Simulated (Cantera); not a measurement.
An adiabatic, constant-pressure homogeneous reactor starts with C2H4 : O2 : N2 = 1 : 3.3 : 17.5 (molar parts), equivalence ratio 0.91, at 1750 K and 1.09 atm. Integrator tolerance rtol = 1e-08.

Detailed kinetics in Cantera: GRI-Mech 3.0 (53 species, 325 reactions). GRI-Mech 3.0 was tuned for natural gas; its chemistry of ethylene as a main component is partial and can be far from experiment.

**Question.** What does this change do: N2 17.5 to 12 parts?

**Answer.** 
| quantity | before | after |
|---|---|---|
| time of steepest temperature rise | 16.9 µs | 13.7 µs |
| temperature at 10.0 s | 2757 K | 2882 K |
| equilibrium temperature | 2757 K | 2882 K |
| x(C2H4) at 10.0 s | <1e-12 (gas-phase equilibrium <1e-12) | <1e-12 (gas-phase equilibrium <1e-12) |
| x(O2) at 10.0 s | 0.0249 (gas-phase equilibrium 0.0249) | 0.0359 (gas-phase equilibrium 0.0359) |
| x(OH) at 10.0 s | 0.0144 (gas-phase equilibrium 0.0144) | 0.0236 (gas-phase equilibrium 0.0236) |
| x(NO2) at 10.0 s | 2.98e-6 (gas-phase equilibrium 2.98e-6) | 4.35e-6 (gas-phase equilibrium 4.35e-6) |
| x(H2) at 10.0 s | 0.00788 (gas-phase equilibrium 0.00788) | 0.0128 (gas-phase equilibrium 0.0128) |

**Question.** What does this change do: pressure from 1.09 atm to 1.18 atm?

**Answer.** 
```csv
quantity,before,after
time of steepest temperature rise,16.9 µs,15.5 µs
temperature at 10.0 s,2757 K,2763 K
equilibrium temperature,2757 K,2763 K
x(C2H4) at 10.0 s,<1e-12 (gas-phase equilibrium <1e-12),<1e-12 (gas-phase equilibrium <1e-12)
x(O2) at 10.0 s,0.0249 (gas-phase equilibrium 0.0249),0.0248 (gas-phase equilibrium 0.0248)
x(OH) at 10.0 s,0.0144 (gas-phase equilibrium 0.0144),0.0143 (gas-phase equilibrium 0.0143)
x(NO2) at 10.0 s,2.98e-6 (gas-phase equilibrium 2.98e-6),3.10e-6 (gas-phase equilibrium 3.10e-6)
x(H2) at 10.0 s,0.00788 (gas-phase equilibrium 0.00788),0.00778 (gas-phase equilibrium 0.00778)
```
